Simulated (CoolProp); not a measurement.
A single-stage vapour-compression cycle with the fluid: evaporating at 231.15 K (dew point), condensing at 267.15 K (bubble point), superheat 10 K, subcooling 2 K, compressor efficiency 0.75, no pressure losses. The same conditions are run with several fluids, on thermodynamics alone (safety and materials aside).

Model: reference Helmholtz-energy equation of state of each fluid (R152A: Outcalt 1996; CH2F2 (R32): Tillner-Roth 1997; R13: Platzer 1990; R1234ze(E): Thol 2016; R22: Kamei 1995; carbonyl sulfide: Lemmon 2006), in CoolProp. The equations of Platzer and Polt are older, rougher fits.

```
fluid             cooling COP  pressure ratio  discharge temperature (K)  refrigerating effect (kJ/kg)  volumetric capacity (kJ/m³)
----------------  -----------  --------------  -------------------------  ----------------------------  ---------------------------
R152A                    4.24            4.98                      316.4                           299                          428
CH2F2 (R32)              4.05            4.13                      342.1                             ?                         1430
R13                         ?            3.00                      296.2                             ?                         3220
R1234ze(E)               4.24               ?                      293.3                           173                          329
R22                      4.18            4.26                          ?                           203                          862
carbonyl sulfide            ?               ?                          ?                           268                         1210
```

Task: Some entries are withheld; supply them.

Result: 
- CH2F2 (R32), refrigerating effect (kJ/kg): 324
- R13, cooling COP: 3.75
- R13, refrigerating effect (kJ/kg): 97.5
- R1234ze(E), pressure ratio: 5.23
- R22, discharge temperature (K): 322.1
- carbonyl sulfide, cooling COP: 4.15
- carbonyl sulfide, pressure ratio: 3.72
- carbonyl sulfide, discharge temperature (K): 339.7
